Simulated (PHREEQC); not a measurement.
Acid mine or pickling water (model solution)

Model water analysis in mg/kgw, 17 °C, pH 1.98: Na 2450; K 228; Ca 82.2; Mg 189; Cl 1460; S(6) as SO4 16400; Sr 14.4; B 13.3.

Valence states are taken as typed.

The numbers come from PHREEQC with the Pitzer model, pitzer.dat.

- ionic strength = 0.404 mol/kgw
- specific conductance = 20600 µS/cm
- density = 1.016 g/cm³
- osmotic coefficient = 0.724
- total alkalinity = -46.0 meq/kg
- charge-balance error = -40.5 %

```
species  molality  activity   log γ
-------  --------  --------  ------
SO4-2       0.142    0.0237  -0.778
Na+         0.107    0.0687  -0.191
Cl-        0.0412    0.0273  -0.178
HSO4-      0.0284    0.0190  -0.175
H+         0.0176    0.0105  -0.224
Mg+2      0.00778   0.00133  -0.768
K+        0.00583   0.00360  -0.210
Ca+2      0.00205  0.000268  -0.884
B(OH)3    0.00123   0.00122  -0.004
Sr+2     0.000164   2.02e-5  -0.910
```

This is a speciation only: nothing precipitates in the calculation. Examples of supersaturated solids here: Celestite. Others may be too.
